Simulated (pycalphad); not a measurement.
Computed with pycalphad from the COST 507 light-alloy database (1999), at 1 atm. These are 1990s assessments: newer ones move some temperatures and phases. Amounts are mole fractions of atoms.

Question: Give the equilibrium state of Mg-11.99Cu-11.18Si (at.%) at 500 K.

Answer: 
```
T = 500.00 K, P = 101325 Pa, N = 1 mol of atoms
G = -27139 J/mol, H = -5686 J/mol, S = 42.91 J/(mol K)  (SER reference)
chemical potentials (J/mol): Mg -17789, Cu -45683, Si -71506
phase             fraction      x(Mg)      x(Cu)      x(Si)
CUMG2               0.3597     0.6667     0.3333       none
MG2SI               0.3354     0.6667       none     0.3333
HCP_A3              0.3049     1.0000   6.93e-06   1.93e-10
```

Question: Give the equilibrium state of Mg-11.99Cu-11.18Si (at.%) at 850 K.

Answer: 
```
T = 850.00 K, P = 101325 Pa, N = 1 mol of atoms
G = -45848 J/mol, H = 11897 J/mol, S = 67.94 J/(mol K)  (SER reference)
chemical potentials (J/mol): Mg -37953, Cu -66710, Si -77733
phase             fraction      x(Mg)      x(Cu)      x(Si)
LIQUID              0.7362     0.8047     0.1629     0.0324
MG2SI               0.2638     0.6667       none     0.3333
```

Database names, with the compositions (at.%) that they take in these runs: MG2SI: Mg 67 Si 33; CUMG2: Mg 67 Cu 33. HCP_A3 is hcp. An entry "none" or "no" means that the model of the phase leaves that element out.
